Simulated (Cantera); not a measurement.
What does this Cantera script print?

```python
import numpy as np
import cantera as ct

gas = ct.Solution("gri30.yaml")


def delay(T, t_max=10):
    gas.TPX = T, 1000000, {'CH3OH': 1, 'O2': 1.36, 'N2': 5.13}
    reactor = ct.IdealGasConstPressureReactor(gas, clone=False)
    net = ct.ReactorNet([reactor])
    net.rtol, net.atol = 1e-8, 1e-16
    while net.time < t_max:
        t_old, T_old = net.time, reactor.T
        net.step()
        if reactor.T > T + 400:  # ignition: a rise of 400 K
            return t_old + (T + 400 - T_old) / (reactor.T - T_old) * (net.time - t_old)
    return np.nan


taus = []
for T in [1273, 1348, 1423, 1498, 1573]:
    taus.append(delay(T))
    print(f"T0 = {T:6g} K   tau = {taus[-1]:.4e} s")

# d ln(tau) / d ln(k), from doubling and halving each rate constant
T, sens = 1423, []
for i in range(gas.n_reactions):
    gas.set_multiplier(2.0, i)
    up = delay(T)
    gas.set_multiplier(0.5, i)
    down = delay(T)
    gas.set_multiplier(1.0, i)
    sens.append((np.log(up / down) / np.log(4.0), gas.reaction(i).equation))
sens.sort(key=lambda x: -abs(x[0]))
print(f"sensitivities at {T} K")
for s, eq in sens[:10]:
    print(f"{s:8.3f}  {eq}")
```

Result:

```
T0 =   1273 K   tau = 4.5907e-04 s
T0 =   1348 K   tau = 1.6314e-04 s
T0 =   1423 K   tau = 6.6309e-05 s
T0 =   1498 K   tau = 3.0359e-05 s
T0 =   1573 K   tau = 1.5390e-05 s
sensitivities at 1423 K
  -0.288  2 OH (+M) <=> H2O2 (+M)
  -0.243  CH2O + HO2 <=> H2O2 + HCO
  -0.183  CH3 + OH (+M) <=> CH3OH (+M)
  -0.158  CH2(S) + H2O (+M) <=> CH3OH (+M)
  -0.096  H + O2 <=> O + OH
  -0.092  CH3OH + OH <=> CH3O + H2O
   0.067  CH3OH + H <=> CH2OH + H2
   0.052  H2O2 + OH <=> H2O + HO2
  -0.047  CH2O + O2 <=> HCO + HO2
  -0.045  CH2O + H (+M) <=> CH3O (+M)
```

Model: GRI-Mech 3.0 (53 species, 325 reactions), integrated in Cantera. GRI-Mech 3.0 was tuned for natural gas; its chemistry of methanol as a main component is partial and can be far from experiment.
